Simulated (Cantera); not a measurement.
Standard-state values (1 bar) from the NASA 1993 polynomials, evaluated with Cantera. Values are per mole of reaction as written; species without (g) are pure solids or liquids, kept so even where they would boil at 1 bar.

CH2Cl2(g) + 2 TiCl2 + HCl(g) = CH3Cl(g) + 2 TiCl3(g), with ΔH° = 58.0 kJ and ΔS° = 235.8 J/K at 300 K.

Question: How far is the shortcut ΔG° ≈ ΔH°(300 K) − T·ΔS°(300 K) from the full temperature-dependent value at 648, 698, 748, 798, 848, 898 K?

Answer: 
```csv
T (K),shortcut (kJ),full (kJ),difference (kJ),difference in log10 K
648,-94.8,-90.1,-4.7,0.38
698,-106.6,-100.7,-5.9,0.44
748,-118.4,-111.1,-7.3,0.51
798,-130.2,-121.4,-8.8,0.57
848,-142.0,-131.6,-10.4,0.64
898,-153.8,-141.7,-12.0,0.70
```
The shortcut ignores the heat-capacity change of the reaction.
